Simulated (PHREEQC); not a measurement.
PHREEQC input (Pitzer model, pitzer.dat):

```
SOLUTION 1
  temp 25
  units mol/kgw
  pH 7 charge
  S(6) 0.26
  Mg 0.26
  Cl 1.5
  K 2.38
  Br 0.88
END
```

Output:

```
Initial solution 1.

-----------------------------Solution composition------------------------------

	Elements           Molality       Moles

	Br                8.800e-01   8.800e-01
	Cl                1.500e+00   1.500e+00
	K                 2.380e+00   2.380e+00
	Mg                2.600e-01   2.600e-01
	S(6)              2.600e-01   2.600e-01

----------------------------Description of solution----------------------------

                                       pH  =   6.487      Charge balance
                                       pe  =   4.000
    Specific Conductance (µS/cm,  25°C)  = 168359
                        Density (g/cm³)  =   1.15267
                               Volume (L)  =   1.08257
                        Activity of water  =   0.916
                 Ionic strength (mol/kgw)  =   3.420e+00
                       Mass of water (kg)  =   1.000e+00
                 Total alkalinity (eq/kg)  =  -4.936e-16
                       Temperature (°C)  =  25.00
                  Electrical balance (eq)  =   1.199e-14
 Percent error, 100*(Cat-|An|)/(Cat+|An|)  =   0.00
                               Iterations  =  10
                         Gamma iterations  =   5
                      Osmotic coefficient  =   0.92792
                         Density of water  =   0.99704
                                  Total H  = 1.110124e+02
                                  Total O  = 5.654622e+01

----------------------------Distribution of species----------------------------

                                                    MacInnes  MacInnes
                                MacInnes       Log       Log       Log    mole V
   Species          Molality    Activity  Molality  Activity     Gamma  cm³/mol

   H+              2.540e-07   3.255e-07    -6.595    -6.487     0.108      0.00
   OH-             5.865e-08   2.847e-08    -7.232    -7.546    -0.314      1.33
   H2O             5.551e+01   9.155e-01     1.744    -0.038     0.000     18.07
Br            8.800e-01
   Br-             8.800e-01   5.478e-01    -0.056    -0.261    -0.206     25.94
Cl            1.500e+00
   Cl-             1.500e+00   8.581e-01     0.176    -0.066    -0.243     19.64
K             2.380e+00
   K+              2.380e+00   1.349e+00     0.377     0.130    -0.247     10.99
Mg            2.600e-01
   Mg+2            2.600e-01   7.697e-02    -0.585    -1.114    -0.529    -18.93
   MgOH+           6.402e-07   3.360e-07    -6.194    -6.474    -0.280     (0)
S(6)          2.600e-01
   SO4-2           2.600e-01   6.398e-03    -0.585    -2.194    -1.609     23.42
   HSO4-           4.449e-07   1.984e-07    -6.352    -6.702    -0.351     41.70

------------------------------Saturation indices-------------------------------

  Phase               SI** log IAP   log K(298 K,   1 atm)

  Arcanite         -0.05     -1.93   -1.88  K2SO4
  Bischofite       -6.07     -1.48    4.59  MgCl2:6H2O
  Brucite          -5.33    -16.21  -10.88  Mg(OH)2
  Carnallite       -5.84     -1.41    4.42  KMgCl3:6H2O
  Epsomite         -1.73     -3.58   -1.85  MgSO4:7H2O
  H2O(g)           -1.54     -0.04    1.50  H2O
  Hexahydrite      -1.97     -3.54   -1.57  MgSO4:6H2O
  Kainite          -3.17     -3.36   -0.19  KMgClSO4:3H2O
  Kieserite        -3.08     -3.35   -0.27  MgSO4:H2O
  Leonhardite      -2.57     -3.46   -0.89  MgSO4:4H2O
  Leonite          -1.42     -5.40   -3.98  K2Mg(SO4)2:4H2O
  MgCl2_2H2O      -15.88     -1.32   14.56  MgCl2:2H2O
  MgCl2_4H2O       -8.38     -1.40    6.98  MgCl2:4H2O
  Misenite        -42.44    -53.24  -10.81  K8H6(SO4)7
  Pentahydrite     -2.21     -3.50   -1.28  MgSO4:5H2O
  Schoenite        -1.14     -5.47   -4.33  K2Mg(SO4)2:6H2O
  Sylvite          -0.84      0.06    0.90  KCl

**For a gas, SI = log10(fugacity). Fugacity = pressure * phi / 1 atm.
  For ideal gases, phi = 1.
```

Precipitation was switched off in this run. Species that the database lacks are ignored. Rows of some solids may be left out of the saturation table. The pe isn't typed and stays at its default of 4, so the indices of metals, sulfur and redox gases mean little.
